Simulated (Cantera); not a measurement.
Charge: 1 mol TiO₂, a varied amount of CH₄, 7.7 mol N₂, at 1448 K and 0.0133 bar.

Points: n(CH4) (mol) = 0.66, 0.77, 0.91, 1.1, 1.3, 1.5, 1.8, 2.1, 2.4, 2.9, 3.4.

Cantera's Mixture.equilibrate('TP', solver="vcs", rtol=1e-11, max_steps=5000) on the NASA tables stopped like this:

```
448 K  P = 1333.22 Pa  n(CH4) = 0.66 mol  gas = 9.582 mol
   x: N2 7.933e-01  H2 1.377e-01  CO 6.887e-02  H2O 5.965e-05  H 2.962e-05  CO2 1.259e-05
   condensed (mol): TiN(s) 0.1964  Ti3O5(b) 0.2679
T = 1448 K  P = 1333.22 Pa  n(CH4) = 0.77 mol  gas = 9.879 mol
   x: N2 7.662e-01  H2 1.558e-01  CO 7.793e-02  H2O 6.680e-05  H 3.151e-05  CO2 1.410e-05
   condensed (mol): TiN(s) 0.2625  Ti3O5(b) 0.2458
T = 1448 K  P = 1333.22 Pa  n(CH4) = 0.91 mol  gas = 10.26 mol
   x: N2 7.338e-01  H2 1.773e-01  CO 8.870e-02  H2O 7.506e-05  H 3.362e-05  CO2 1.584e-05
   condensed (mol): TiN(s) 0.3465  Ti3O5(b) 0.2178

*******************************************************************************
CanteraError thrown by VCS_SOLVE::solve_tp_inner:
vcs_solve_TP: ERROR on step change wt[145:Ti4O7(s)]: -1.3877787807814457e-17 < 0.0
*******************************************************************************
```

What got this run through?

One answer among several that fit: The failure is numerical, not chemical. The same input converged with solver="gibbs", rtol=1e-10, max_steps=50000, and the result passed a check of the equilibrium conditions:
```
T = 1448 K  P = 1333.22 Pa  n(CH4) = 0.66 mol  gas = 9.582 mol
   x: N2 7.933e-01  H2 1.377e-01  CO 6.887e-02  H2O 5.965e-05  H 2.962e-05  CO2 1.259e-05
   condensed (mol): TiN(s) 0.1964  Ti3O5(b) 0.2679
T = 1448 K  P = 1333.22 Pa  n(CH4) = 0.77 mol  gas = 9.879 mol
   x: N2 7.662e-01  H2 1.558e-01  CO 7.793e-02  H2O 6.680e-05  H 3.151e-05  CO2 1.410e-05
   condensed (mol): TiN(s) 0.2625  Ti3O5(b) 0.2458
T = 1448 K  P = 1333.22 Pa  n(CH4) = 0.91 mol  gas = 10.26 mol
   x: N2 7.338e-01  H2 1.773e-01  CO 8.870e-02  H2O 7.506e-05  H 3.362e-05  CO2 1.584e-05
   condensed (mol): TiN(s) 0.3465  Ti3O5(b) 0.2178
T = 1448 K  P = 1333.22 Pa  n(CH4) = 1.1 mol  gas = 10.77 mol
   x: N2 6.936e-01  H2 2.042e-01  CO 1.021e-01  H2O 8.496e-05  H 3.607e-05  CO2 1.793e-05
   condensed (mol): TiN(s) 0.4607  Ti3O5(b) 0.1798
T = 1448 K  P = 1333.22 Pa  n(CH4) = 1.3 mol  gas = 11.31 mol
   x: N2 6.551e-01  H2 2.298e-01  CO 1.149e-01  H2O 9.400e-05  H 3.826e-05  CO2 1.983e-05
   condensed (mol): TiN(s) 0.5808  Ti3O5(b) 0.1397
T = 1448 K  P = 1333.22 Pa  n(CH4) = 1.5 mol  gas = 11.85 mol
   x: N2 6.202e-01  H2 2.530e-01  CO 1.266e-01  H2O 1.018e-04  H 4.016e-05  CO2 2.149e-05
   condensed (mol): TiN(s) 0.7009  Ti3O5(b) 0.09972
T = 1448 K  P = 1333.22 Pa  n(CH4) = 1.8 mol  gas = 12.66 mol
   x: N2 5.734e-01  H2 2.842e-01  CO 1.422e-01  H2O 1.117e-04  H 4.256e-05  CO2 2.357e-05
   condensed (mol): TiN(s) 0.881  Ti3O5(b) 0.03967
T = 1448 K  P = 1333.22 Pa  n(CH4) = 2.1 mol  gas = 13.4 mol
   x: N2 5.372e-01  H2 3.132e-01  CO 1.492e-01  HCN 2.965e-04  H 4.468e-05
   condensed (mol): C(gr) 0.0959  TiN(s) 1
T = 1448 K  P = 1333.22 Pa  n(CH4) = 2.4 mol  gas = 14 mol
   x: N2 5.141e-01  H2 3.427e-01  CO 1.429e-01  HCN 3.034e-04  H 4.673e-05
   condensed (mol): C(gr) 0.3956  TiN(s) 1
T = 1448 K  P = 1333.22 Pa  n(CH4) = 2.9 mol  gas = 15 mol
   x: N2 4.798e-01  H2 3.865e-01  CO 1.333e-01  HCN 3.113e-04  H 4.963e-05
   condensed (mol): C(gr) 0.8951  TiN(s) 1
T = 1448 K  P = 1333.22 Pa  n(CH4) = 3.4 mol  gas = 16 mol
   x: N2 4.498e-01  H2 4.248e-01  CO 1.250e-01  HCN 3.160e-04  H 5.203e-05
   condensed (mol): C(gr) 1.395  TiN(s) 1
```

The gas is ideal and each condensed phase is pure. Mutual solubility and eutectic melting of coexisting phases are not modelled. TiN: taken at fixed stoichiometry.
